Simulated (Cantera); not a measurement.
# Stirred combustor or abatement burner

A perfectly stirred reactor is fed with C2H6 : O2 : N2 = 1 : 2.5 : 9.4 (molar parts), equivalence ratio 1.4, at 2.90 bar; it is adiabatic with a 425 K inlet, and is followed from long to short residence time, starting on the burning branch (τ in s: 0.4, 0.12, 0.036, 0.011, 0.0032, 0.00094, 0.00028, 8.3e-05, 2.5e-05, 7.4e-06).

Cantera simulation using GRI-Mech 3.0 (53 species, 325 reactions); the numbers are that mechanism's predictions, not measurements.

```tsv
τ (s)	T (K)	x C2H6	x O2	x HO2	x HCN	x O	x HCO	x NO2
0.40	2123	9.86e-8	1.71e-5	5.35e-9	2.43e-6	2.16e-6	4.88e-8	6.12e-10
0.12	2122	3.10e-7	4.30e-5	1.37e-8	7.35e-6	3.38e-6	6.97e-8	1.02e-9
0.036	2119	9.41e-7	0.000106	3.82e-8	1.90e-5	6.10e-6	1.20e-7	1.63e-9
0.011	2113	2.69e-6	0.000246	1.08e-7	4.15e-5	1.24e-5	2.50e-7	2.49e-9
0.0032	2104	7.81e-6	0.000588	3.17e-7	8.46e-5	2.69e-5	6.21e-7	3.73e-9
0.00094	2088	2.33e-5	0.00148	9.47e-7	0.000152	5.38e-5	1.68e-6	5.33e-9
0.00028	2053	7.79e-5	0.00411	3.22e-6	0.000191	9.81e-5	4.75e-6	7.09e-9
8.3e-5	425	0.0775	0.194	<1e-12	<1e-12	<1e-12	<1e-12	<1e-12
2.5e-5	425	0.0775	0.194	<1e-12	<1e-12	<1e-12	<1e-12	<1e-12
7.4e-6	425	0.0775	0.194	<1e-12	<1e-12	<1e-12	<1e-12	<1e-12
```
x: mole fraction; the columns are a selection and need not sum to one.
